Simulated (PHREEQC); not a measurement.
PHREEQC input (ion-association model, wateq4f.dat):

```
SOLUTION 1
  temp 75
  units mg/L
  pH 3.46
  pe 10
  Na 178
  K 534
  Ca 965
  Mg 63.8
  Cl 431
  S(6) 3860 as SO4
  Al 193
  Ni 7.39
  O(0) 0.527
  Sr 1.95
END
```

Output (species under 1e-08 mol/kgw left out):

```
Initial solution 1.

-----------------------------Solution composition------------------------------

	Elements           Molality       Moles

	Al                7.198e-03   7.198e-03
	Ca                2.423e-02   2.423e-02
	Cl                1.223e-02   1.223e-02
	K                 1.374e-02   1.374e-02
	Mg                2.641e-03   2.641e-03
	Na                7.791e-03   7.791e-03
	Ni                1.267e-04   1.267e-04
	O(0)              3.314e-05   3.314e-05
	S(6)              4.043e-02   4.043e-02
	Sr                2.239e-05   2.239e-05

----------------------------Description of solution----------------------------

                                       pH  =   3.460
                                       pe  =  10.000
                        Activity of water  =   0.999
                 Ionic strength (mol/kgw)  =   9.224e-02
                       Mass of water (kg)  =   1.000e+00
                 Total alkalinity (eq/kg)  =  -1.262e-03
                       Temperature (°C)  =  75.00
                  Electrical balance (eq)  =   5.324e-03
 Percent error, 100*(Cat-|An|)/(Cat+|An|)  =   4.75
                               Iterations  =   8
                                  Total H  = 1.110142e+02
                                  Total O  = 5.566824e+01

---------------------------------Redox couples---------------------------------

	Redox couple             pe  Eh (volts)

	O(-2)/O(0)          13.3202      0.9201

----------------------------Distribution of species----------------------------

                                               Log       Log       Log    mole V
   Species          Molality    Activity  Molality  Activity     Gamma  cm³/mol

   H+              4.258e-04   3.467e-04    -3.371    -3.460    -0.089      0.00
   H2O             5.551e+01   9.985e-01     1.744    -0.001     0.000     18.48
Al            7.198e-03
   AlSO4+          5.042e-03   3.848e-03    -2.297    -2.415    -0.117     (0)
   Al(SO4)2-       1.267e-03   9.672e-04    -2.897    -3.014    -0.117     (0)
   Al+3            6.811e-04   1.072e-04    -3.167    -3.970    -0.803     (0)
   AlOH+2          1.618e-04   5.855e-05    -3.791    -4.233    -0.442     (0)
   Al(OH)2+        4.450e-05   3.451e-05    -4.352    -4.462    -0.110     (0)
   AlHSO4+2        7.022e-07   2.415e-07    -6.154    -6.617    -0.464     (0)
   Al(OH)3         1.964e-07   2.006e-07    -6.707    -6.698     0.009     (0)
Ca            2.423e-02
   Ca+2            1.428e-02   5.206e-03    -1.845    -2.284    -0.438     (0)
   CaSO4           9.882e-03   1.009e-02    -2.005    -1.996     0.009     (0)
   CaHSO4+         6.382e-05   4.887e-05    -4.195    -4.311    -0.116     (0)
Cl            1.223e-02
   Cl-             1.223e-02   9.177e-03    -1.912    -2.037    -0.125     (0)
   NiCl+           8.048e-07   6.163e-07    -6.094    -6.210    -0.116     (0)
   NiCl2           2.010e-08   2.053e-08    -7.697    -7.688     0.009     (0)
K             1.374e-02
   K+              1.257e-02   9.428e-03    -1.901    -2.026    -0.125     (0)
   KSO4-           1.175e-03   9.111e-04    -2.930    -3.040    -0.110     (0)
Mg            2.641e-03
   MgSO4           1.667e-03   1.703e-03    -2.778    -2.769     0.009     (0)
   Mg+2            9.738e-04   3.700e-04    -3.012    -3.432    -0.420     (0)
Na            7.791e-03
   Na+             7.474e-03   5.739e-03    -2.126    -2.241    -0.115     (0)
   NaSO4-          3.170e-04   2.459e-04    -3.499    -3.609    -0.110     (0)
Ni            1.267e-04
   Ni+2            7.774e-05   2.674e-05    -4.109    -4.573    -0.464     (0)
   NiSO4           4.806e-05   4.909e-05    -4.318    -4.309     0.009     (0)
   NiCl+           8.048e-07   6.163e-07    -6.094    -6.210    -0.116     (0)
   Ni(SO4)2-2      3.455e-08   1.188e-08    -7.461    -7.925    -0.464     (0)
   NiCl2           2.010e-08   2.053e-08    -7.697    -7.688     0.009     (0)
O(0)          3.314e-05
   O2              1.657e-05   1.693e-05    -4.781    -4.771     0.009     (0)
S(6)          4.043e-02
   SO4-2           1.867e-02   6.515e-03    -1.729    -2.186    -0.457     (0)
   CaSO4           9.882e-03   1.009e-02    -2.005    -1.996     0.009     (0)
   AlSO4+          5.042e-03   3.848e-03    -2.297    -2.415    -0.117     (0)
   MgSO4           1.667e-03   1.703e-03    -2.778    -2.769     0.009     (0)
   Al(SO4)2-       1.267e-03   9.672e-04    -2.897    -3.014    -0.117     (0)
   KSO4-           1.175e-03   9.111e-04    -2.930    -3.040    -0.110     (0)
   HSO4-           1.023e-03   7.809e-04    -2.990    -3.107    -0.117     (0)
   NaSO4-          3.170e-04   2.459e-04    -3.499    -3.609    -0.110     (0)
   CaHSO4+         6.382e-05   4.887e-05    -4.195    -4.311    -0.116     (0)
   NiSO4           4.806e-05   4.909e-05    -4.318    -4.309     0.009     (0)
   SrSO4           9.649e-06   9.856e-06    -5.016    -5.006     0.009     (0)
   AlHSO4+2        7.022e-07   2.415e-07    -6.154    -6.617    -0.464     (0)
   Ni(SO4)2-2      3.455e-08   1.188e-08    -7.461    -7.925    -0.464     (0)
Sr            2.239e-05
   Sr+2            1.275e-05   4.686e-06    -4.895    -5.329    -0.435     (0)
   SrSO4           9.649e-06   9.856e-06    -5.016    -5.006     0.009     (0)

------------------------------Saturation indices-------------------------------

  Phase               SI** log IAP   log K(348 K,   1 atm)

  Al(OH)3(a)       -1.60      6.41    8.01  Al(OH)3
  AlumK            -5.97    -10.38   -4.41  KAl(SO4)2:12H2O
  Alunite           9.14      2.45   -6.69  KAl3(SO4)2(OH)6
  Basaluminite     -6.17     16.53   22.70  Al4(OH)10SO4
  Boehmite          0.79      6.41    5.62  AlOOH
  Brucite         -10.50      3.49   13.99  Mg(OH)2
  Bunsenite        -7.59      2.35    9.93  NiO
  Celestite        -0.62     -7.52   -6.90  SrSO4
  Diaspore          2.13      6.41    4.28  AlOOH
  Epsomite         -3.78     -5.62   -1.84  MgSO4:7H2O
  Gibbsite          0.70      6.41    5.71  Al(OH)3
  Gypsum            0.25     -4.47   -4.72  CaSO4:2H2O
  H2(g)           -26.92    -30.26   -3.34  H2
  H2O(g)           -0.40     -0.00    0.40  H2O
  Halite           -5.96     -4.28    1.68  NaCl
  Jurbanite         0.53     -2.70   -3.23  AlOHSO4
  Mirabilite       -7.56     -6.67    0.88  Na2SO4:10H2O
  Morenosite       -4.71     -6.76   -2.05  NiSO4:7H2O
  Ni(OH)2         -11.66      2.35   14.01  Ni(OH)2
  Ni4(OH)6SO4     -31.72      0.28   32.00  Ni4(OH)6SO4
  O2(g)            -1.67     -4.77   -3.10  O2
  Portlandite     -14.90      4.64   19.54  Ca(OH)2
  Retgersite       -4.84     -6.76   -1.92  NiSO4:6H2O
  Thenardite       -6.43     -6.67   -0.24  Na2SO4

**For a gas, SI = log10(fugacity). Fugacity = pressure * phi / 1 atm.
  For ideal gases, phi = 1.
```

This is a speciation only: nothing precipitates in the calculation. Examples of supersaturated solids here: Gypsum, Boehmite (slow to form). Others may be too. At this temperature some constants are extrapolated from 25 °C, and those without enthalpy data are left unchanged. Rows of some solids may be left out of the saturation table. Solids whose constants lack an enthalpy keep their 25 °C log K in the table.
